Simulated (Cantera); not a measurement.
Standard-state values (1 bar) from the NASA 1993 polynomials, evaluated with Cantera. Values are per mole of reaction as written; species without (g) are pure solids or liquids, kept so even where they would boil at 1 bar. NbO: taken at fixed stoichiometry.

2 NbO = NbO2(g) + Nb

```csv
T (K),ΔH° (kJ),ΔS° (J/K),ΔG° (kJ),log10 K
300,639.3,217.2,574.1,-99.96
548,___,___,___,___
648,634.0,205.6,500.8,-40.37
748,632.3,203.2,480.3,-33.54
848,___,___,___,___
948,628.8,199.0,440.1,-24.25
1048,626.9,197.1,420.3,-20.95
1148,624.8,195.3,400.7,-18.23
1248,622.7,193.4,381.3,-15.96
```

**Question.** Complete the blanks.

**Answer.** 
- 548, ΔH° (kJ): 635.6
- 548, ΔS° (J/K): 208.3
- 548, ΔG° (kJ): 521.5
- 548, log10 K: -49.70
- 848, ΔH° (kJ): 630.6
- 848, ΔS° (J/K): 201.1
- 848, ΔG° (kJ): 460.1
- 848, log10 K: -28.34
